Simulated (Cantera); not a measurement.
Charge: 1 mol Al₂O₃, 0.39 mol MgCl₂, 0.12 mol O₂, equilibrated at 1.00 Torr.

Equilibrium computed with Cantera from the NASA thermochemical tables; the gas is ideal and each condensed phase is pure. Candidate condensed phases: Al, AlCl₃, Al₂O₃, Mg, MgAl₂O₄, MgCl₂, MgO; 22 gas species. Mutual solubility and eutectic melting of coexisting phases are not modelled. Condensed phases not in the tables: alloys, solid solutions and most ternary compounds. Equilibrium is a limit: real reactors are often held back by kinetics, nucleation or transport. All values below are at 1502 °C.

Base state: Cl 0.713, MgCl₂ 0.266, O₂ 0.0118, Cl₂ 0.00861, AlCl₃ 0.000955, O 0.000285, ClO 5.15e-5, AlOCl 2.27e-5 (mole fractions); condensed: Al₂O₃(s) + MgAl₂O₄(s).

### Question
What changes in the equilibrium state with this change: pressure from 1.00 Torr to 10.0 Torr?

### Answer
```
species            before     after
---------------  --------  --------
Cl                  0.713     0.580
MgCl₂               0.266     0.324
Cl₂               0.00861    0.0570
O₂                 0.0118    0.0347
AlCl₃            0.000955   0.00407
ClO               5.15e-5  0.000227
AlOCl             2.27e-5   7.94e-6
O                0.000285  0.000154
Al₂O₃(s), mol       0.774     0.795
MgAl₂O₄(s), mol     0.226     0.203
```
